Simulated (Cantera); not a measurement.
Source: NASA polynomial tables (part measured, part estimated), evaluated in Cantera. Values are per mole of reaction as written; species without (g) are pure solids or liquids, kept so even where they would boil at 1 bar. VO: taken at fixed stoichiometry.

2 VO + N₂O(g) ⇌ V₂O₃ + N₂(g), with ΔH° = -436.8 kJ and ΔS° = -8.3 J/K at 300 K.

**Question.** How far is the shortcut ΔG° ≈ ΔH°(300 K) − T·ΔS°(300 K) from the full temperature-dependent value at 1800, 1875, 1950, 2025, 2100, 2175, 2250, 2325 K?

**Answer.** 
```
T (K)  shortcut (kJ)  full (kJ)  difference (kJ)  difference in log10 K  condensed phases
-----  -------------  ---------  ---------------  ---------------------  ----------------
1800          -421.8     -423.3              1.4                  -0.04    VO(s), V₂O₃(s)
1875          -421.2     -422.4              1.3                  -0.03    VO(s), V₂O₃(s)
1950          -420.6     -421.6              1.0                  -0.03    VO(s), V₂O₃(s)
2025          -419.9     -420.8              0.8                  -0.02    VO(s), V₂O₃(s)
2100          -419.3     -417.9             -1.4                   0.03    VO(l), V₂O₃(s)
2175          -418.7     -413.2             -5.5                   0.13    VO(l), V₂O₃(s)
2250          -418.1     -408.5             -9.6                   0.22    VO(l), V₂O₃(s)
2325          -417.4     -403.8            -13.6                   0.31    VO(l), V₂O₃(s)
```
The shortcut ignores heat capacities and the phase changes listed.
